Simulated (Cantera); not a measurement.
Cantera run:

```python
import numpy as np
import cantera as ct

gas_names = """
    C CF CF2 CF3 CF4 CH CHF3 CH2 CH2F2 CH3 CH3F CH4 C2 C2F2 C2F4 C2H C2HF C2H2,acetylene C2H2,vinylidene
    C2H3,vinyl C2H4 C2H5 C2H6 C3 C3H3,propargyl C3H4,allene C3H4,propyne C3H4,cyclo- C3H5,allyl
    C3H6,propylene C3H6,cyclo- C3H7,n-propyl C3H7,i-propyl C3H8 C4 C4H2 C4H4,1,3-cyclo- C4H6,butadiene
    C4H6,2-butyne C4H6,cyclo- C4H8,1-butene C4H8,cis2-buten C4H8,tr2-butene C4H8,isobutene C4H8,cyclo-
    C4H9,n-butyl C4H9,i-butyl C4H9,s-butyl C4H9,t-butyl C4H10,isobutane C4H10,n-butane C5 C5H6,1,3cyclo-
    C5H8,cyclo- C5H10,1-pentene C5H10,cyclo- C5H11,pentyl C5H11,t-pentyl C5H12,n-pentane C5H12,i-pentane
    CH3C(CH3)2CH3 C6H2 C6H5,phenyl C6H6 C6H10,cyclo- C6H12,1-hexene C6H12,cyclo- C6H13,n-hexyl
    C7H7,benzyl C7H8 C7H14,1-heptene C7H15,n-heptyl C7H16,n-heptane C8H8,styrene C8H10,ethylbenz
    C8H16,1-octene C8H17,n-octyl C8H18,isooctane C8H18,n-octane C9H19,n-nonyl C10H8,naphthale
    C10H21,n-decyl C12H9,o-bipheny C12H10,bipheny F F2 H HF H2 H2F2 H3F3 H4F4 H5F5 H6F6 H7F7
""".split()
cond_names = """
    C(gr) C6H6(L) C7H8(L) C8H18(L),n-octa
""".split()


def load(file, names, dense=False):
    # The tables refer to 1 bar. Condensed volumes are neglected.
    table = {s.name: s for s in ct.Species.list_from_file(file)}
    out = []
    for n in names:
        d = dict(table[n].input_data)
        d["thermo"] = dict(d["thermo"], **{"reference-pressure": 1e5})
        if dense:
            d["equation-of-state"] = {"model": "constant-volume", "density": "1e6 g/cm^3"}
        out.append(ct.Species.from_dict(d))
    return out


gas = ct.Solution(thermo="ideal-gas", species=load("nasa_gas.yaml", gas_names))
cond = {s.name: ct.Solution(thermo="fixed-stoichiometry", species=[s], name=s.name)
        for s in load("nasa_condensed.yaml", cond_names, dense=True)}
atoms = {
    'CHF3': {'C': 1, 'H': 1, 'F': 3},
    'H2': {'H': 2},
}
top_T = {'C(gr)': 4500}  # K; cautious upper limits of use, not melting points


def equilibrate(T, P, feed):
    n = {}
    for name, mol in feed.items():
        for a, k in atoms[name].items():
            n[a] = n.get(a, 0.0) + k * mol
    gas.TPX = T, P, n
    mass = sum(n.values()) * gas.mean_molecular_weight
    gas.equilibrate("TP")
    valid = [c for c in cond.values() if c.min_temp <= T <= top_T.get(c.name, c.max_temp)]
    mix = ct.Mixture([(gas, mass / gas.mean_molecular_weight)] + [(c, 0.0) for c in valid])
    mix.T, mix.P = T, P
    mix.equilibrate("TP", solver="vcs", rtol=1e-11, max_steps=5000)
    return mix


results = []
feed = {'CHF3': 1, 'H2': 1.9}  # mol
T = 1523.15  # K
P = 99  # Pa
mix = equilibrate(T, P, feed)
results.append((T, P, feed, dict(zip(mix.species_names, mix.species_moles))))
print(gas.report(threshold=1e-05))
for i in range(1, mix.n_phases):
    print(f"{mix.phase(i).name:16s} {mix.phase_moles(i):12.5e} mol")
```

Result:

```
       temperature   1523.2 K
          pressure   99 Pa
           density   0.00012392 kg/m^3
  mean mol. weight   15.852 kg/kmol
   phase of matter   gas

                          1 kg             1 kmol
                     ---------------   ---------------
          enthalpy       -1.0883e+07       -1.7251e+08  J
   internal energy       -1.1682e+07       -1.8518e+08  J
           entropy             17316         2.745e+05  J/K
    Gibbs function       -3.7258e+07       -5.9062e+08  J
 heat capacity c_p              2042             32370  J/K
 heat capacity c_v            1517.5             24056  J/K

                      mass frac. Y      mole frac. X     chem. pot. / RT
                     ---------------   ---------------   ---------------
                 H        2.2466e-05        0.00035331           -13.516
                HF           0.97065           0.76909           -52.529
                H2           0.02932           0.23055           -27.033
     [  +92 minor]        4.6729e-06        2.8993e-06

C(gr)             9.99978e-01 mol
```

These are equilibrium values from Cantera (NASA tables, ideal gas, pure condensed phases), not measurements of a reactor.
